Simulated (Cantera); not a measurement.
**Premixed flame**

A freely propagating, adiabatic, planar premixed flame of 5.42 % C₂H₄, 19.8 % O₂, 74.8 % N₂, equivalence ratio 0.82, unburnt at 700 K and 1.00 bar; mixture-averaged transport, grid criteria slope 0.08 and curve 0.16, no radiation.

Detailed kinetics in Cantera: GRI-Mech 3.0 (53 species, 325 reactions). GRI-Mech 3.0 was tuned for natural gas; its chemistry of ethylene as a main component is partial and can be far from experiment. Burning velocities carry a grid error of a few per cent, more on coarse grids.

| z (mm) | T (K) | u (m/s) | x C₂H₄ | x O₂ | x NO | x H | x HCN | x CH₂CO |
|---|---|---|---|---|---|---|---|---|
| -0.757 | 700 | 3.07 | 0.0542 | 0.198 | <1e-8 | <1e-8 | <1e-8 | <1e-8 |
| -0.505 | 700 | 3.07 | 0.0541 | 0.198 | <1e-8 | <1e-8 | <1e-8 | 2.30e-8 |
| -0.379 | 701 | 3.08 | 0.0541 | 0.198 | <1e-8 | <1e-8 | <1e-8 | 1.86e-7 |
| -0.252 | 708 | 3.12 | 0.0538 | 0.197 | <1e-8 | 2.30e-7 | <1e-8 | 3.66e-6 |
| -0.126 | 872 | 3.88 | 0.0476 | 0.183 | 9.83e-8 | 8.81e-5 | 3.77e-8 | 0.000315 |
| -0.0631 | 1225 | 5.53 | 0.0304 | 0.150 | 5.39e-7 | 0.001000 | 2.36e-7 | 0.00193 |
| 0 | 1620 | 7.44 | 0.00887 | 0.108 | 1.95e-6 | 0.00357 | 9.11e-7 | 0.00269 |
| 0.0631 | 1830 | 8.46 | 0.000825 | 0.0799 | 4.61e-6 | 0.00656 | 1.42e-6 | 0.000898 |
| 0.126 | 1890 | 8.74 | 2.97e-5 | 0.0669 | 7.23e-6 | 0.00872 | 8.35e-7 | 0.000116 |
| 0.252 | 1939 | 8.92 | 2.65e-8 | 0.0576 | 1.12e-5 | 0.0107 | 1.24e-7 | 9.25e-7 |
| 0.505 | 2008 | 9.17 | <1e-8 | 0.0517 | 1.83e-5 | 0.0108 | <1e-8 | <1e-8 |
| 1.01 | 2094 | 9.50 | <1e-8 | 0.0485 | 3.19e-5 | 0.00835 | <1e-8 | <1e-8 |
| 2.02 | 2192 | 9.88 | <1e-8 | 0.0461 | 5.85e-5 | 0.00524 | <1e-8 | <1e-8 |
x: mole fraction of selected species; z is measured from the peak of heat release.

```
Property                     Value
------------------------  --------
laminar burning velocity  307 cm/s
thermal thickness         0.252 mm
peak x(H)                   0.0111
peak x(HCN)                1.43e-6
peak x(CH₂CO)              0.00289
grid points                    163
```
